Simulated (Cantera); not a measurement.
Source: NASA polynomial tables (part measured, part estimated), evaluated in Cantera. Values are per mole of reaction as written; species without (g) are pure solids or liquids, kept so even where they would boil at 1 bar.

2 H2O(g) + ZrO2(g) ⇌ Zr + 2 H2O2(g)

```tsv
T (K)	ΔH° (kJ)	ΔS° (J/K)	ΔG° (kJ)	log10 K	condensed phases
300	497.2	-143.5	540.3	-94.07	Zr(α)
2500	…	…	…	…	Zr(l)
2550	560.5	-103.8	825.1	-16.90	Zr(l)
2600	561.9	-103.2	830.3	-16.68	Zr(l)
2650	…	…	…	…	Zr(l)
2700	564.7	-102.2	840.5	-16.26	Zr(l)
```

**Question.** Fill in the missing entries.

**Answer.** 
- 2500, ΔH° (kJ): 559.1
- 2500, ΔS° (J/K): -104.3
- 2500, ΔG° (kJ): 819.9
- 2500, log10 K: -17.13
- 2650, ΔH° (kJ): 563.3
- 2650, ΔS° (J/K): -102.7
- 2650, ΔG° (kJ): 835.4
- 2650, log10 K: -16.47
